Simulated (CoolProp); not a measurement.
Acetone at 298.15 K and 0.0173 MPa is compressed adiabatically to 0.105 MPa with isentropic efficiency 0.85. Each further row changes one setting.

The numbers come from the reference Helmholtz-energy equation of state, Lemmon 2006 in CoolProp. It is a short technical equation, of lower accuracy than the large ones.

| case | work (kJ/kg) | final temperature (K) | final density (kg/m³) |
|---|---|---|---|
| as stated | 97.8 | … | … |
| efficiency 1 | … | 361.8 | … |
| efficiency 0.65 | … | … | 1.93 |

### Question
Complete the blanks.

### Answer

- as stated, final temperature (K): 371.1
- as stated, final density (kg/m³): 2.04
- efficiency 1, work (kJ/kg): 83.2
- efficiency 1, final density (kg/m³): 2.10
- efficiency 0.65, work (kJ/kg): 128
- efficiency 0.65, final temperature (K): 390.0
